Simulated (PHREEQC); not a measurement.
**Metal-bearing waste water: speciation**

Make-up at 90 °C: 0.0058 mol/kgw MnSO4, 0.29 mol/kgw CuCl2 and 0.011 mol/kgw HCl. Closed to the air; pH follows from the charge balance.

Equilibrium calculation in PHREEQC: ion-association model, phreeqc.dat.

Each row changes one thing in this solution. No solid was allowed to form.

```json
[
 {"case": "as made", "pH": "2.17", "ionic strength (mol/kgw)": "0.430", "Cl- (mol/kgw)": "0.348", "CuCl+ (mol/kgw)": "0.196", "Cu+2 (mol/kgw)": "0.0698", "CuCl2 (mol/kgw)": "0.0230"},
 {"case": "temperature from 90 to 85 °C", "pH": "2.16", "ionic strength (mol/kgw)": "0.446", "Cl- (mol/kgw)": "0.356", "CuCl+ (mol/kgw)": "0.189", "Cu+2 (mol/kgw)": "0.0773", "CuCl2 (mol/kgw)": "0.0219"},
 {"case": "diluted 5-fold with water", "pH": "2.79", "ionic strength (mol/kgw)": "0.117", "Cl- (mol/kgw)": "0.0865", "CuCl+ (mol/kgw)": "0.0291", "Cu+2 (mol/kgw)": "0.0272", "CuCl2 (mol/kgw)": "0.00124"},
 {"case": "HCl replaced by SrCl2 at the same molality", "pH": "3.68", "ionic strength (mol/kgw)": "0.451", "Cl- (mol/kgw)": "0.358", "CuCl+ (mol/kgw)": "0.195", "Cu+2 (mol/kgw)": "0.0687", "CuCl2 (mol/kgw)": "0.0233"},
 {"case": "MnSO4 replaced by K2SO4 at the same molality", "pH": "2.17", "ionic strength (mol/kgw)": "0.427", "Cl- (mol/kgw)": "0.349", "CuCl+ (mol/kgw)": "0.196", "Cu+2 (mol/kgw)": "0.0694", "CuCl2 (mol/kgw)": "0.0232"}
]
```

Some of these states are supersaturated (in Celestite, for instance). Constants without temperature data keep their 25 °C values here.
